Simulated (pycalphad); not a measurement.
**Phase fields of Al-Zr as a text map**

CALPHAD calculation (pycalphad, COST 507 light-alloy database (1999)), 1 atm. The data set is of 1999 and partly superseded. Diffusion is slow at the low end, where real alloys seldom reach equilibrium.

Columns run from 0.2 at.% Zr, then 2 to 98 at.% in steps of 2, to 99.8 at.%; rows are temperatures in °C.

```
 1892 aaaaaaaaaaaaaaaaaaaaaaaaaaaaaaaaaaaaaaaaaaaaaaaaaaa
 1830 aaaaaaaaaaaaaaaaaaaaaaaaaaaaaaaaaaaaaaaaaaaaaaaaaab
 1769 aaaaaaaaaaaaaaaaaaaaaaaaaaaaaaaaaaaaaaaaaaaaaaaccbb
 1707 aaaaaaaaaaaaaaaaaaaaaaaaaaaaaaaaaaaaaaaaaaaaaccccbb
 1645 aaaaaaaaaaaaaaaaaaaaaaaaaaaaaaaaaaaaaaaaaaaccccbbbb
 1584 aaaaaaaaaddddeeeefff?ggaaaaaaaaaaaaaaaaaacccccbbbbb
 1522 aaaaaaaddddddeeeefff?gggggaaaaaaaaaaaaaaccccbbbbbbb
 1460 aaaaaddddddddeeeefff?hhhhhhhiiiiaaaaaaccccbbbbbbbbb
 1399 aaaadddddddddeeeefff?hhhhhhhjj?kkkkaccccbbbbbbbbbbb
 1337 aaaddddddddddeeeefff?hhhhhhhjj?lmmmmmmmbbbbbbbbbbbb
 1275 aadddddddddddeeeefff?hhhhhhhjj?lmmmmmmmmbbbbbbbbbbb
 1214 aadddddddddddeeeefff?nnnn?oojj?lppqqqqqqqbbbbbbbbbb
 1152 addddddddddddeeeefff?nnnn?oojj?lppqqqqqqqqbbbbbbbbb
 1090 addddddddddddeeeefff?nnnn?oojj?lppqqqqqqqqqbbbbbbbb
 1029 addddddddddddeeeefff?nnnn?oojj?lppqqqqqqqqqqbbbbbbb
  967 addddddddddddeeeefff?nnnn?oojj?rrrsssstttttttbbbbbb
  905 addddddddddddeeeefff?nnnn?oojj?rrrssssuuuuuuuvvwbbb
  844 dddddddddddddeeeefff?nnnn?oojj?rrrssssuuuuuuuuvvvvv
  782 dddddddddddddeeeefff?nnnn?oojj?rrrssssuuuuuuuuvvvvv
  720 dddddddddddddeeeefff?nnnn?oojj?rrrssssuuuuuuuuuvvvv
  659 xxxxxxxxxxxxxeeeefff?nnnn?oojj?rrrssssuuuuuuuuuvvvv
  597 xxxxxxxxxxxxxeeeefff?nnnn?oojj?rrrssssuuuuuuuuuuvvv
  535 xxxxxxxxxxxxxeeeefff?nnnn?oojj?rrrssssuuuuuuuuuuvvv
  474 xxxxxxxxxxxxxeeeefff?nnnn?oojj?rrrssssuuuuuuuuuuuvv
  412 xxxxxxxxxxxxxeeeefff?nnnn?oojj?rrrssssuuuuuuuuuuuvv
  350 xxxxxxxxxxxxxeeeefff?nnnn?oojj?rrrssssuuuuuuuuuuuuv
  289 xxxxxxxxxxxxxeeeefff?nnnn?oojj?rrrssssuuuuuuuuuuuuv
  227 xxxxxxxxxxxxxeeeefff?nnnn?oojj?rrrssssuuuuuuuuuuuuv
```

Key: a = liquid; b = bcc; c = bcc + liquid; d = AL3ZR + liquid; e = AL2ZR + AL3ZR; f = AL2ZR + AL3ZR2; g = AL3ZR2 + liquid; h = AL3ZR2 + AL4ZR5; i = AL4ZR5 + liquid; j = AL2ZR3 + AL4ZR5; k = AL2ZR3 + liquid; l = AL2ZR3 + AL3ZR5; m = AL3ZR5 + bcc; n = AL3ZR2 + ALZR; o = AL4ZR5 + ALZR; p = AL3ZR5 + ALZR2; q = ALZR2 + bcc; r = AL2ZR3 + ALZR2; s = ALZR2 + ALZR3; t = ALZR3 + bcc; u = ALZR3 + hcp; v = hcp; w = bcc + hcp; x = AL3ZR + fcc.

Database names, with the compositions (at.%) that they take in these runs: AL3ZR: Al 75 Zr 25; AL2ZR: Al 67 Zr 33; AL3ZR2: Al 60 Zr 40; AL4ZR5: Zr 56 Al 44; AL2ZR3: Zr 60 Al 40; AL3ZR5: Zr 62 Al 38; ALZR: Al 50 Zr 50; ALZR2: Zr 67 Al 33; ALZR3: Zr 75 Al 25.
